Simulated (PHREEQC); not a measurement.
# Acid mine or pickling water (model solution)

Model water analysis in mg/L, 79 °C, pH 2.8, pe 9.3:

```csv
constituent,mg/L
Na,195
K,16.3
Ca,47.2
Mg,48.6
Cl,31.4
S(6) as SO4,819
Al,0.558
Sr,7.92
O(0) (dissolved oxygen),5.74
Zn,0.342
```

Valence states are taken as typed.

Equilibrium calculation in PHREEQC: ion-association model, phreeqc.dat.

**Question.** Give the saturation index SI = log(IAP/K) of Celestite (SrSO4), Al(OH)3(a) (Al(OH)3), Gibbsite (Al(OH)3), Gypsum (CaSO4:2H2O), before anything precipitates. Which could form?

**Answer.** Celestite -0.05; Al(OH)3(a) -5.48; Gibbsite -3.20; Gypsum -1.16. All of them are undersaturated. (pH 2.80.)

Away from 25 °C the constants follow the database's enthalpies or fits; those with neither stay at their 25 °C values.
